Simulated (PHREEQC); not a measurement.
PHREEQC input (ion-association model, wateq4f.dat):

```
SOLUTION 1
  temp 20
  units mol/kgw
  pH 7 charge
  F 0.160972
  Si 0.00012
  B 6.3e-05
  S(6) 0.0064
END
```

Output:

```
Initial solution 1.

-----------------------------Solution composition------------------------------

	Elements           Molality       Moles

	B                 6.300e-05   6.300e-05
	F                 1.610e-01   1.610e-01
	S(6)              6.400e-03   6.400e-03
	Si                1.200e-04   1.200e-04

----------------------------Description of solution----------------------------

                                       pH  =   1.816      Charge balance
                                       pe  =   4.000
                        Activity of water  =   0.997
                 Ionic strength (mol/kgw)  =   2.069e-02
                       Mass of water (kg)  =   1.000e+00
                 Total alkalinity (eq/kg)  =  -1.738e-01
                       Temperature (°C)  =  20.00
                  Electrical balance (eq)  =   5.340e-18
 Percent error, 100*(Cat-|An|)/(Cat+|An|)  =   0.00
                               Iterations  =  19
                                  Total H  = 1.111855e+02
                                  Total O  = 5.553182e+01

----------------------------Distribution of species----------------------------

                                               Log       Log       Log    mole V
   Species          Molality    Activity  Molality  Activity     Gamma  cm³/mol

   H+              1.718e-02   1.527e-02    -1.765    -1.816    -0.051      0.00
   OH-             5.119e-13   4.433e-13   -12.291   -12.353    -0.062     (0)
   H2O             5.551e+01   9.974e-01     1.744    -0.001     0.000     18.05
B             6.300e-05
   BF4-            6.278e-05   5.404e-05    -4.202    -4.267    -0.065     (0)
   BF3OH-          2.199e-07   1.893e-07    -6.658    -6.723    -0.065     (0)
   BF2(OH)2-       2.624e-09   2.259e-09    -8.581    -8.646    -0.065     (0)
   H3BO3           1.745e-10   1.753e-10    -9.758    -9.756     0.002     (0)
   BF(OH)3-        3.494e-13   3.008e-13   -12.457   -12.522    -0.065     (0)
   H2BO3-          6.992e-18   6.019e-18   -17.155   -17.221    -0.065     (0)
F             1.610e-01
   HF              9.481e-02   9.527e-02    -1.023    -1.021     0.002     (0)
   H2F2            2.813e-02   2.826e-02    -1.551    -1.549     0.002     (0)
   F-              5.249e-03   4.546e-03    -2.280    -2.342    -0.062     (0)
   HF2-            1.840e-03   1.594e-03    -2.735    -2.798    -0.062     (0)
   SiF6-2          1.200e-04   6.978e-05    -3.921    -4.156    -0.235     (0)
   BF4-            6.278e-05   5.404e-05    -4.202    -4.267    -0.065     (0)
   BF3OH-          2.199e-07   1.893e-07    -6.658    -6.723    -0.065     (0)
   BF2(OH)2-       2.624e-09   2.259e-09    -8.581    -8.646    -0.065     (0)
   BF(OH)3-        3.494e-13   3.008e-13   -12.457   -12.522    -0.065     (0)
H(0)          3.458e-15
   H2              1.729e-15   1.737e-15   -14.762   -14.760     0.002     (0)
O(0)          0.000e+00
   O2              0.000e+00   0.000e+00   -64.505   -64.503     0.002     (0)
S(6)          6.400e-03
   SO4-2           3.388e-03   1.966e-03    -2.470    -2.706    -0.236     (0)
   HSO4-           3.012e-03   2.624e-03    -2.521    -2.581    -0.060     (0)
Si            1.200e-04
   SiF6-2          1.200e-04   6.978e-05    -3.921    -4.156    -0.235     (0)
   H4SiO4          5.916e-14   5.944e-14   -13.228   -13.226     0.002     (0)
   H3SiO4-         5.520e-22   4.795e-22   -21.258   -21.319    -0.061     (0)
   H2SiO4-2        2.605e-33   1.527e-33   -32.584   -32.816    -0.232     (0)

------------------------------Saturation indices-------------------------------

  Phase               SI** log IAP   log K(293 K,   1 atm)

  Chalcedony       -9.61    -13.22   -3.61  SiO2
  Cristobalite     -9.57    -13.22   -3.66  SiO2
  H2(g)           -11.63    -14.76   -3.13  H2
  H2O(g)           -1.64     -0.00    1.64  H2O
  O2(g)           -61.65    -64.50   -2.85  O2
  Quartz           -9.17    -13.22   -4.06  SiO2
  Silicagel       -10.15    -13.22   -3.07  SiO2
  SiO2(a)         -10.47    -13.22   -2.75  SiO2

**For a gas, SI = log10(fugacity). Fugacity = pressure * phi / 1 atm.
  For ideal gases, phi = 1.
```

This is a speciation only: nothing precipitates in the calculation. wateq4f.dat counts part of the HF as a dimer, H2F2, which phreeqc.dat doesn't know; its constant is uncertain. SiF6-2 is the database's only silicon fluoride. Real BF4- forms and hydrolyses slowly; the run takes it at equilibrium. Rows of some solids may be left out of the saturation table. The pe isn't typed and stays at its default of 4, so the indices of metals, sulfur and redox gases mean little.
